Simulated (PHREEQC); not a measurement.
PHREEQC input (ion-association model, phreeqc.dat):

```
SOLUTION 1
  temp 25
  units mol/kgw
  pH 7 charge
  Cl 0.97
  Li 0.69
  Fe(2) 0.14
END
```

Output (species under 1e-10 mol/kgw left out):

```
Initial solution 1.

-----------------------------Solution composition------------------------------

	Elements           Molality       Moles

	Cl                9.700e-01   9.700e-01
	Fe(2)             1.400e-01   1.400e-01
	Li                6.900e-01   6.900e-01

----------------------------Description of solution----------------------------

                                       pH  =   5.537      Charge balance
                                       pe  =   4.000
    Specific Conductance (µS/cm,  25°C)  = 66573
                        Density (g/cm³)  =   1.02831
                               Volume (L)  =   1.01817
                        Activity of water  =   0.970
                 Ionic strength (mol/kgw)  =   1.063e+00
                       Mass of water (kg)  =   1.000e+00
                 Total alkalinity (eq/kg)  =   3.694e-11
                       Temperature (°C)  =  25.00
                  Electrical balance (eq)  =   2.278e-09
 Percent error, 100*(Cat-|An|)/(Cat+|An|)  =   0.00
                               Iterations  =   5
                                  Total H  = 1.110124e+02
                                  Total O  = 5.550622e+01

----------------------------Distribution of species----------------------------

                                               Log       Log       Log    mole V
   Species          Molality    Activity  Molality  Activity     Gamma  cm³/mol

   H+              3.916e-06   2.904e-06    -5.407    -5.537    -0.130      0.00
   OH-             5.883e-09   3.381e-09    -8.230    -8.471    -0.241     -2.01
   H2O             5.551e+01   9.698e-01     1.744    -0.013     0.000     18.07
Cl            9.700e-01
   Cl-             9.467e-01   5.733e-01    -0.024    -0.242    -0.218     18.97
   FeCl+           2.333e-02   1.869e-02    -1.632    -1.728    -0.096     (0)
Fe(2)         1.400e-01
   Fe+2            1.167e-01   2.362e-02    -0.933    -1.627    -0.694    -20.41
   FeCl+           2.333e-02   1.869e-02    -1.632    -1.728    -0.096     (0)
   FeOH+           3.910e-06   2.494e-06    -5.408    -5.603    -0.195     (0)
Li            6.900e-01
   Li+             6.900e-01   4.628e-01    -0.161    -0.335    -0.173     -0.55

------------------------------Saturation indices-------------------------------

  Phase               SI** log IAP   log K(298 K,   1 atm)

  H2(g)           -19.12    -22.22   -3.10  H2
  H2O(g)           -1.52     -0.01    1.50  H2O
  O2(g)           -45.07    -47.96   -2.89  O2

**For a gas, SI = log10(fugacity). Fugacity = pressure * phi / 1 atm.
  For ideal gases, phi = 1.
```

No solid was allowed to form. Ionic strength above about 0.7 mol/kgw puts this run outside the model's range. Complexes and solids missing from the database can't appear. Rows of some solids may be left out of the saturation table. The pe isn't typed and stays at its default of 4, so the indices of metals, sulfur and redox gases mean little.
